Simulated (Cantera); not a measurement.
## Dilute partial oxidation

An isothermal, constant-pressure homogeneous reactor starts with 1.18 % C₂H₄, 0.580 % O₂, 98.2 % N₂, equivalence ratio 6.1, at 925 K and 1.01 bar.

Cantera simulation using GRI-Mech 3.0 (53 species, 325 reactions); the numbers are that mechanism's predictions, not measurements. GRI-Mech 3.0 was tuned for natural gas; its chemistry of ethylene as a main component is partial and can be far from experiment. GRI-Mech 3.0 stops at C3 and has no aromatics, soot or wall deposition, so with more carbon than oxygen in the feed, carbon stays in small species such as C2H2 where larger ones or solid carbon would form. Below about 1000 K GRI-Mech 3.0 lacks low-temperature oxidation paths.

```
t (s)      x C₂H₄     x O₂   x CH₂CO     x CH₄     x HCO   x H₂O₂      x CO
--------  -------  -------  --------  --------  --------  -------  --------
5.00e-6    0.0118  0.00580    <1e-12    <1e-12    <1e-12   <1e-12    <1e-12
1.53e-5    0.0118  0.00580    <1e-12    <1e-12    <1e-12   <1e-12    <1e-12
4.66e-5    0.0118  0.00580    <1e-12    <1e-12    <1e-12   <1e-12    <1e-12
0.000142   0.0118  0.00580    <1e-12    <1e-12    <1e-12   <1e-12    <1e-12
0.000434   0.0118  0.00580    <1e-12    <1e-12    <1e-12   <1e-12    <1e-12
0.00133    0.0118  0.00580    <1e-12    <1e-12    <1e-12   <1e-12    <1e-12
0.00405    0.0118  0.00580    <1e-12    <1e-12    <1e-12   <1e-12    <1e-12
0.0124     0.0118  0.00580    <1e-12    <1e-12    <1e-12   <1e-12    <1e-12
0.0377     0.0118  0.00580    <1e-12    <1e-12    <1e-12   <1e-12    <1e-12
0.115      0.0118  0.00580    <1e-12    <1e-12    <1e-12   <1e-12    <1e-12
0.351      0.0118  0.00580    <1e-12    <1e-12    <1e-12   <1e-12    <1e-12
1.07       0.0118  0.00580    <1e-12    <1e-12    <1e-12   <1e-12    <1e-12
3.28       0.0118  0.00580  7.51e-12  4.40e-12    <1e-12   <1e-12  1.08e-11
10.0      0.00735  1.52e-5  0.000506  0.000338  3.15e-10  6.41e-8   0.00599
```
x: mole fraction; the columns are a selection and need not sum to one.

Equilibrium at this temperature and pressure: C₂H₄ 0.000208, O₂ <1e-12, CH₂CO 6.70e-10, CH₄ 0.0102, HCO <1e-12, H₂O₂ <1e-12, CO 0.0115 (gas phase only).
